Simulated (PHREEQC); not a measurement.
PHREEQC input (Pitzer model, pitzer.dat):

```
SOLUTION 1
  temp 25
  units mol/kgw
  pH 7 charge
  Cl 1.7
  Na 2
  S(6) 0.15
  Si 0.00071
END
```

Output (species under 1e-08 mol/kgw left out):

```
Initial solution 1.

-----------------------------Solution composition------------------------------

	Elements           Molality       Moles

	Cl                1.700e+00   1.700e+00
	Na                2.000e+00   2.000e+00
	S(6)              1.500e-01   1.500e-01
	Si                7.100e-04   7.100e-04

----------------------------Description of solution----------------------------

                                       pH  =   6.331      Charge balance
                                       pe  =   4.000
    Specific Conductance (µS/cm,  25°C)  = 125447
                        Density (g/cm³)  =   1.07815
                               Volume (L)  =   1.03950
                        Activity of water  =   0.937
                 Ionic strength (mol/kgw)  =   2.150e+00
                       Mass of water (kg)  =   1.000e+00
                 Total alkalinity (eq/kg)  =   1.382e-16
                       Temperature (°C)  =  25.00
                  Electrical balance (eq)  =  -1.461e-11
 Percent error, 100*(Cat-|An|)/(Cat+|An|)  =  -0.00
                               Iterations  =  11
                         Gamma iterations  =   5
                      Osmotic coefficient  =   0.94226
                         Density of water  =   0.99704
                                  Total H  = 1.110153e+02
                                  Total O  = 5.610906e+01

----------------------------Distribution of species----------------------------

                                                    MacInnes  MacInnes
                                MacInnes       Log       Log       Log    mole V
   Species          Molality    Activity  Molality  Activity     Gamma  cm³/mol

   H+              4.163e-07   4.671e-07    -6.381    -6.331     0.050      0.00
   OH-             4.196e-08   2.030e-08    -7.377    -7.693    -0.315     -0.41
   H2O             5.551e+01   9.367e-01     1.744    -0.028     0.000     18.07
Cl            1.700e+00
   Cl-             1.700e+00   9.726e-01     0.230    -0.012    -0.243     19.33
Na            2.000e+00
   Na+             2.000e+00   1.441e+00     0.301     0.159    -0.142      0.20
S(6)          1.500e-01
   SO4-2           1.500e-01   5.060e-03    -0.824    -2.296    -1.472     21.54
   HSO4-           4.303e-07   2.251e-07    -6.366    -6.648    -0.281     41.45
Si            7.100e-04
   H4SiO4          7.092e-04   8.670e-04    -3.149    -3.062     0.087     52.08
   H3SiO4-         8.046e-07   2.737e-07    -6.094    -6.563    -0.468     29.33

------------------------------Saturation indices-------------------------------

  Phase               SI** log IAP   log K(298 K,   1 atm)

  Chalcedony        0.54     -3.01   -3.55  SiO2
  H2O(g)           -1.53     -0.03    1.50  H2O
  Halite           -1.44      0.15    1.58  NaCl
  Mirabilite       -1.02     -2.26   -1.24  Na2SO4:10H2O
  Quartz            0.97     -3.01   -3.98  SiO2
  SiO2(a)          -0.34     -3.01   -2.66  SiO2
  Thenardite       -1.68     -1.98   -0.30  Na2SO4

**For a gas, SI = log10(fugacity). Fugacity = pressure * phi / 1 atm.
  For ideal gases, phi = 1.
```

Precipitation was switched off in this run. Species that the database lacks are ignored. In brines, pH and single-ion activities rest on the MacInnes convention. Rows of some solids may be left out of the saturation table. The pe isn't typed and stays at its default of 4, so the indices of metals, sulfur and redox gases mean little.
